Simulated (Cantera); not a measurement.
A Cantera script and what it prints.

```python
import numpy as np
import cantera as ct

gas_names = [...]  # 95 gases of nasa_gas.yaml made of C, F, H
cond_names = """
    C(gr) C6H6(L) C7H8(L) C8H18(L),n-octa
""".split()


# ... load() reads the species with a 1 bar reference pressure and builds the phases ...
atoms = {
    'CF4': {'C': 1, 'F': 4},
    'H2': {'H': 2},
}
top_T = {'C(gr)': 4500}  # K; cautious upper limits of use, not melting points


# ... equilibrate(T, P, feed) seeds the gas with the atoms and calls Mixture.equilibrate('TP', solver="vcs", rtol=1e-11, max_steps=5000) ...
results = []
feed = {'CF4': 1, 'H2': 0.12}  # mol
T = 3498.15  # K
P = 52000  # Pa
mix = equilibrate(T, P, feed)
results.append((T, P, feed, dict(zip(mix.species_names, mix.species_moles))))
print(gas.report(threshold=1e-06))
for i in range(1, mix.n_phases):
    print(f"{mix.phase(i).name:16s} {mix.phase_moles(i):12.5e} mol")
```

It prints:

```
       temperature   3498.2 K
          pressure   52000 Pa
           density   0.043061 kg/m^3
  mean mol. weight   24.085 kg/kmol
   phase of matter   gas

                          1 kg             1 kmol
                     ---------------   ---------------
          enthalpy        6.2821e+06        1.5131e+08  J
   internal energy        5.0746e+06        1.2222e+08  J
           entropy             10708        2.5789e+05  J/K
    Gibbs function       -3.1174e+07       -7.5085e+08  J
 heat capacity c_p              1194             28757  J/K
 heat capacity c_v            848.77             20443  J/K

                      mass frac. Y      mole frac. X     chem. pot. / RT
                     ---------------   ---------------   ---------------
                 C          0.001703         0.0034151           -4.5877
                CF           0.14925           0.11593           -26.012
               CF2           0.22662           0.10915           -47.437
               CF3         0.0021062        0.00073512           -68.862
               CF4        0.00027139        7.4276e-05           -90.286
                C2         0.0022699         0.0022758           -9.1755
              C2F2        0.00032183        0.00012499           -52.025
               C2H        2.1448e-05        2.0639e-05           -27.086
              C2HF        1.7332e-05        9.4815e-06           -48.511
                C3          0.018413          0.012308           -13.763
                C4        0.00017227        8.6362e-05           -18.351
                C5         0.0007503        0.00030091           -22.939
                 F           0.54434           0.69009           -21.425
                F2        2.2506e-05        1.4266e-05           -42.849
                 H        3.5042e-05        0.00083729           -17.911
                HF          0.053688          0.064634           -39.335
                H2        8.8242e-08        1.0542e-06           -35.821
     [  +78 minor]        2.0879e-06        1.0951e-06

C(gr)             0.00000e+00 mol
```

Cantera equilibrium calculation (NASA polynomials, part measured and part estimated; ideal gas, pure solids and liquids).
